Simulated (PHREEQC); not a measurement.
PHREEQC input (ion-association model, wateq4f.dat):

```
SOLUTION_SPECIES
  PO4-3 + 3H+ = H3PO4  # constants of phreeqc.dat
    -log_k 21.721
    -delta_h -10.1 kJ
SOLUTION 1
  temp 20
  units mol/kgw
  pH 7 charge
  S(6) 0.099
  N(5) 0.00072
  Fe(3) 0.00024
  P 0.00047
  K 0.00047
END
```

Output (species under 1e-10 mol/kgw left out):

```
Initial solution 1.

-----------------------------Solution composition------------------------------

	Elements           Molality       Moles

	Fe(3)             2.400e-04   2.400e-04
	K                 4.700e-04   4.700e-04
	N(5)              7.200e-04   7.200e-04
	P                 4.700e-04   4.700e-04
	S(6)              9.900e-02   9.900e-02

----------------------------Description of solution----------------------------

                                       pH  =   1.013      Charge balance
                                       pe  =   4.000
                        Activity of water  =   0.996
                 Ionic strength (mol/kgw)  =   1.412e-01
                       Mass of water (kg)  =   1.000e+00
                 Total alkalinity (eq/kg)  =  -1.985e-01
                       Temperature (°C)  =  20.00
                  Electrical balance (eq)  =   5.809e-13
 Percent error, 100*(Cat-|An|)/(Cat+|An|)  =   0.00
                               Iterations  =  13
                                  Total H  = 1.112114e+02
                                  Total O  = 5.590626e+01

----------------------------Distribution of species----------------------------

                                               Log       Log       Log    mole V
   Species          Molality    Activity  Molality  Activity     Gamma  cm³/mol

   H+              1.195e-01   9.713e-02    -0.923    -1.013    -0.090      0.00
   H2O             5.551e+01   9.963e-01     1.744    -0.002     0.000     18.05
Fe(3)         2.400e-04
   FeSO4+          1.158e-04   8.833e-05    -3.936    -4.054    -0.118     (0)
   FeHSO4+2        6.770e-05   2.311e-05    -4.169    -4.636    -0.467     (0)
   FeH2PO4+2       3.069e-05   1.073e-05    -4.513    -4.970    -0.457     (0)
   Fe(SO4)2-       1.719e-05   1.314e-05    -4.765    -4.881    -0.117     (0)
   Fe+3            8.418e-06   1.300e-06    -5.075    -5.886    -0.811     (0)
   FeOH+2          1.885e-07   6.381e-08    -6.725    -7.195    -0.471     (0)
   Fe(OH)2+        2.325e-10   1.787e-10    -9.634    -9.748    -0.114     (0)
K             4.700e-04
   K+              4.507e-04   3.335e-04    -3.346    -3.477    -0.131     (0)
   KSO4-           1.935e-05   1.487e-05    -4.713    -4.828    -0.114     (0)
N(5)          7.200e-04
   NO3-            7.200e-04   5.231e-04    -3.143    -3.281    -0.139     (0)
P             4.700e-04
   H3PO4           3.994e-04   4.126e-04    -3.399    -3.384     0.014     (0)
   H2PO4-          3.988e-05   3.066e-05    -4.399    -4.513    -0.114     (0)
   FeH2PO4+2       3.069e-05   1.073e-05    -4.513    -4.970    -0.457     (0)
S(6)          9.900e-02
   HSO4-           7.800e-02   5.886e-02    -1.108    -1.230    -0.122     (0)
   SO4-2           2.076e-02   6.936e-03    -1.683    -2.159    -0.476     (0)
   FeSO4+          1.158e-04   8.833e-05    -3.936    -4.054    -0.118     (0)
   FeHSO4+2        6.770e-05   2.311e-05    -4.169    -4.636    -0.467     (0)
   KSO4-           1.935e-05   1.487e-05    -4.713    -4.828    -0.114     (0)
   Fe(SO4)2-       1.719e-05   1.314e-05    -4.765    -4.881    -0.117     (0)

------------------------------Saturation indices-------------------------------

  Phase               SI** log IAP   log K(293 K,   1 atm)

  Fe(OH)3(a)       -7.74     -2.85    4.89  Fe(OH)3
  Goethite         -2.03     -2.85   -0.82  FeOOH
  H2(g)           -10.03    -13.15   -3.13  H2
  H2O(g)           -1.64     -0.00    1.64  H2O
  Hematite         -2.08     -5.70   -3.62  Fe2O3
  Jarosite-K      -10.57    -19.39   -8.82  KFe3(SO4)2(OH)6
  JarositeH       -12.22    -16.92   -4.70  (H3O)Fe3(SO4)2(OH)6
  Maghemite       -12.09     -5.70    6.39  Fe2O3
  O2(g)           -64.86    -67.72   -2.85  O2
  Strengite        -1.61    -27.99  -26.37  FePO4:2H2O

**For a gas, SI = log10(fugacity). Fugacity = pressure * phi / 1 atm.
  For ideal gases, phi = 1.
```

This is a speciation only: nothing precipitates in the calculation. H3PO4, which wateq4f.dat lacks, is added to it with the constant of phreeqc.dat. Rows of some solids may be left out of the saturation table. The pe isn't typed and stays at its default of 4, so the indices of metals, sulfur and redox gases mean little.
